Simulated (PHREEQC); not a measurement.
0.95 g of hydrous ferric oxide (600 m²/g; 0.2 weak and 0.005 strong sites per Fe, Dzombak-Morel constants, diffuse double layer) in 1 kg of water with 0.005 mol/kgw of an inert sodium salt and 0.16 mmol/kgw CdCl2 and 0.3 mmol/kgw Na2SO4, at 25 °C; the pH is set by adding NaOH or the inert anion's acid. Oxygen is held at 0.21 atm. The system is closed to CO2. Nothing may precipitate in this run.

The series has 17 steps of pH, from 4 to 12.

Model: ion-association model, wateq4f.dat, run in PHREEQC.

Q: Near which pH is half of the Cd sorbed, and on which side is more sorbed?

A: Near pH 6.6, with more sorbed at higher pH.

Q: Near which pH is half of the S sorbed, and on which side is more sorbed?

A: Near pH 6.8, with more sorbed at lower pH.
